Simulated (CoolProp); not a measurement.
The fluid at 458.84 K and 21.8 MPa is throttled through a valve to 1.27 MPa with no heat exchange. The same conditions are run with several fluids, on thermodynamics alone (safety and materials aside).

Computed with CoolProp (reference Helmholtz-energy equation of state of each fluid (chloromethane (R40): Thol 2014; dry air: Lemmon 2000; R21: Platzer 1990; CHF3 (R23): Penoncello 2003; R410A: Lemmon 2003)). The equations of Platzer and Polt are older, rougher fits. Blends and air are pseudo-pure fits.

### Question
Rank chloromethane (R40), dry air, R21, CHF3 (R23), R410A by temperature change (K), highest first.

### Answer
dry air (-8.3), CHF3 (R23) (-70.5), R21 (-87.9), R410A (-101.1), chloromethane (R40) (-130.6)

```tsv
fluid	final phase	final density (kg/m³)
chloromethane (R40)	two-phase, vapour fraction 0.702	40.2
dry air	gas	9.78
R21	two-phase, vapour fraction 0.548	92.7
CHF3 (R23)	gas	28.6
R410A	gas	34.0
```
